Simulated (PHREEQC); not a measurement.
PHREEQC input (ion-association model, phreeqc.dat):

```
SOLUTION 1
  temp 60
  units mol/kgw
  pH 7 charge
  F 0.04857
  N(-3) 0.00057
  S(6) 0.25
END
```

Output (species under 1e-08 mol/kgw left out):

```
Initial solution 1.

-----------------------------Solution composition------------------------------

	Elements           Molality       Moles

	F                 4.857e-02   4.857e-02
	N(-3)             5.700e-04   5.700e-04
	S(6)              2.500e-01   2.500e-01

----------------------------Description of solution----------------------------

                                       pH  =   0.689      Charge balance
                                       pe  =   4.000
    Specific Conductance (µS/cm,  60°C)  = 152015
                        Density (g/cm³)  =   0.99766
                               Volume (L)  =   1.02791
                        Activity of water  =   0.990
                 Ionic strength (mol/kgw)  =   2.805e-01
                       Mass of water (kg)  =   1.000e+00
                 Total alkalinity (eq/kg)  =  -5.480e-01
                       Temperature (°C)  =  60.00
                  Electrical balance (eq)  =  -5.010e-14
 Percent error, 100*(Cat-|An|)/(Cat+|An|)  =  -0.00
                               Iterations  =  12
                                  Total H  = 1.115627e+02
                                  Total O  = 5.650622e+01

----------------------------Distribution of species----------------------------

                                               Log       Log       Log    mole V
   Species          Molality    Activity  Molality  Activity     Gamma  cm³/mol

   H+              2.648e-01   2.049e-01    -0.577    -0.689    -0.111      0.00
   H2O             5.551e+01   9.904e-01     1.744    -0.004     0.000     18.32
F             4.857e-02
   HF              4.839e-02   5.161e-02    -1.315    -1.287     0.028     13.56
   F-              1.295e-04   8.588e-05    -3.888    -4.066    -0.178     -1.14
   HF2-            2.708e-05   1.948e-05    -4.567    -4.710    -0.143     23.26
N(-3)         5.700e-04
   NH4+            5.477e-04   3.453e-04    -3.261    -3.462    -0.200     18.65
   NH4SO4-         2.227e-05   1.602e-05    -4.652    -4.795    -0.143     44.56
S(6)          2.500e-01
   HSO4-           2.348e-01   1.689e-01    -0.629    -0.772    -0.143     41.99
   SO4-2           1.517e-02   3.602e-03    -1.819    -2.444    -0.625     18.62
   NH4SO4-         2.227e-05   1.602e-05    -4.652    -4.795    -0.143     44.56

------------------------------Saturation indices-------------------------------

  Phase               SI** log IAP   log K(333 K,   1 atm)

  H2(g)            -9.52    -12.66   -3.14  H2
  H2O(g)           -0.71     -0.00    0.71  H2O
  NH3(g)          -12.22    -11.06    1.16  NH3
  O2(g)           -53.89    -56.95   -3.06  O2

**For a gas, SI = log10(fugacity). Fugacity = pressure * phi / 1 atm.
  For ideal gases, phi = 1.
```

No solid was allowed to form. Complexes and solids missing from the database can't appear. At this temperature some constants are extrapolated from 25 °C, and those without enthalpy data are left unchanged. Rows of some solids may be left out of the saturation table. The pe isn't typed and stays at its default of 4, so the indices of metals, sulfur and redox gases mean little. Solids whose constants lack an enthalpy keep their 25 °C log K in the table.
